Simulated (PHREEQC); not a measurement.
Predominance of Fe at 25 °C: total Fe 7e-06 mol/kgw, in an inert sodium salt; pH is set by adding NaOH or an inert acid, and the ionic strength runs from 0.0010 to 0.14 mol/kgw over the map. No CO2 enters from the air. The second axis is pe, inside the stability field of water, with full redox equilibrium. Only these solids could form: Goethite, Magnetite.  Each point names the form that holds most of the Fe.

Model: ion-association model, wateq4f.dat, run in PHREEQC.

Task: At pe = 17, how does the predominant form change with pH (grid from 1 to 3, step 1)?

Result: Fe+3 at pH 1; Goethite (solid) at pH 2 to 3.

Task: At pe = 15.5, how does the predominant form change with pH (grid from 1 to 4, step 1)?

Result: Fe+3 at pH 1; Goethite (solid) at pH 2 to 4.

Phases and species missing from the database can't appear, and slow reactions may keep a real system off this map.  Solid Fe(OH)2 and iron metal are not in the database.
